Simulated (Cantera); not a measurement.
Feed: 1 mol SiO2, a varied amount of H2, held at 6.00 mbar.

Cantera equilibrium calculation (NASA polynomials, part measured and part estimated; ideal gas, pure solids and liquids). Candidate condensed phases: H2O, Si, SiO2; 18 gas species. The tables hold silica as quartz up to 1696 K and as liquid above; real silica turns to tridymite and cristobalite and melts near 1996 K. Equilibrium is a limit: real reactors are often held back by kinetics, nucleation or transport.

What condenses at these points (T in °C, n(H2) in mol): (1025, 19); (1775, 36); (1475, 1100); (1175, 540); (725, 19)?


| T (°C) | n(H2) in mol | condensed phases | Si condensed (%) |
|---|---|---|---|
| 1025 | 19 | SiO2 | 100.0 |
| 1775 | 36 | gas only | 0.0 |
| 1475 | 1100 | gas only | 0.0 |
| 1175 | 540 | SiO2 | 86.8 |
| 725 | 19 | SiO2 | 100.0 |
